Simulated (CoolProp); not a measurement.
The fluid at 421.99 K and 0.197 MPa flows at 0.57 m/s in a round tube of 100 mm bore and 0.25 µm roughness, fully developed (64/Re and Nu = 3.66 if laminar; Colebrook and Gnielinski if turbulent). The same conditions are run with several fluids, on thermodynamics alone (safety and materials aside).

Model: reference Helmholtz-energy equation of state of each fluid (sulfur hexafluoride: Guder 2009; R227EA: Lemmon 2016; methanol: de Reuck 1993; CHF3 (R23): Penoncello 2003), in CoolProp.

Problem. Rank sulfur hexafluoride, R227EA, methanol, CHF3 (R23) by Reynolds number, highest first.

Solution. R227EA (33800), sulfur hexafluoride (22800), CHF3 (R23) (11000), methanol (7650)

```tsv
fluid	Darcy friction factor	pressure drop (Pa/m)	heat-transfer coefficient (W/(m² K))	mass flow (kg/h)
sulfur hexafluoride	0.0251	0.336	13.1	133
R227EA	0.0228	0.360	17.6	156
methanol	0.0332	0.0989	7.30	29.6
CHF3 (R23)	0.0301	0.193	7.31	63.6
```

Transport values come from each fluid's own correlations; those of R227EA are estimates that may be off by 10 % or more.
